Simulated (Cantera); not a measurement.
Stirred combustor or abatement burner

A perfectly stirred reactor is fed with 5.61 % C₂H₄, 19.8 % O₂, 74.6 % N₂, equivalence ratio 0.85, at 760 Torr; it is adiabatic with a 400 K inlet, and is followed from long to short residence time, starting on the burning branch (τ in s: 0.18, 0.071, 0.028, 0.011, 0.0043, 0.0017, 0.00066, 0.00026, 0.0001, 4e-05, 1.6e-05, 6.1e-06).

Model: GRI-Mech 3.0 (53 species, 325 reactions), integrated in Cantera. GRI-Mech 3.0 was tuned for natural gas; its chemistry of ethylene as a main component is partial and can be far from experiment.

```
τ (s)    T (K)    x C₂H₄    x O₂    x C₂H₆       x O     x CO      x NO
-------  -----  --------  ------  --------  --------  -------  --------
0.18      2282   6.35e-7  0.0305    <1e-12  0.000874  0.00702   0.00338
0.071     2275   1.49e-6  0.0314    <1e-12   0.00100  0.00781   0.00229
0.028     2258   3.27e-6  0.0326    <1e-12   0.00128  0.00951   0.00140
0.011     2222   6.62e-6  0.0343  2.09e-12   0.00186   0.0127  0.000780
0.0043    2166   1.28e-5  0.0367  7.35e-12   0.00286   0.0172  0.000397
0.0017    2094   2.47e-5  0.0394  2.63e-11   0.00428   0.0224  0.000200
0.00066   2008   5.09e-5  0.0425  1.10e-10   0.00601   0.0280  0.000107
0.00026   1916  0.000114  0.0462  5.69e-10   0.00756   0.0340   6.21e-5
0.00010   1814  0.000310  0.0524   4.60e-9   0.00803   0.0428   3.24e-5
4.0e-5    1662   0.00140  0.0687   1.55e-7   0.00477   0.0599   9.77e-6
1.6e-5     400    0.0561   0.198    <1e-12    <1e-12   <1e-12    <1e-12
6.1e-6     400    0.0561   0.198    <1e-12    <1e-12   <1e-12    <1e-12
```
x: mole fraction; the columns are a selection and need not sum to one.
